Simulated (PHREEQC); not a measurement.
TMAH is added in steps, without added water, to 1 kg of water holding 0.018 mol CuSO4, 0.00093 mol H2SO4 and 0.0059 mol NaCl, at 20 °C. O2 is buffered at 0.21 atm. The system is closed to CO2. Only these solids could form: Tenorite, Brochantite, Antlerite, Atacamite, Halite, Mirabilite, Chalcanthite.

Base run: PHREEQC, ion-association model, wateq4f.dat. Each further column changes one thing. The table gives pH.

```tsv
TMAH added (mol)	base	H2SO4 from 0.00093 to 0.000186 mol/kgw	H2SO4 left out	H2SO4 from 0.00093 to 0.0093 mol/kgw	no solid may form
0	2.98	3.67	4.32	2.00	2.98
0.0041	4.36	4.38	4.38	2.12	5.93
0.0082	4.42	4.45	4.46	2.27	6.29
0.0123	4.51	4.54	4.55	2.50	6.57
0.0164	4.62	4.68	4.69	2.97	6.86
0.0205	4.81	4.91	4.94	4.37	7.18
0.0246	5.28	5.32	5.32	4.44	7.49
0.0287	5.92	6.86	6.86	4.52	7.76
0.0328	6.88	6.88	6.88	4.64	8.02
0.0369	6.90	10.79	11.03	4.81	8.50
0.041	11.57	11.73	11.77	5.23	11.49
```

(CH3)4N+ isn't in the database: it is added as a free cation with an ion size of 4 Å. The database's constant for dissolved Cu(OH)2 is higher than later reviews accept. In at least one series the solution becomes supersaturated in solids that the run did not let form, among them Tenorite, Brochantite, Antlerite, Atacamite.
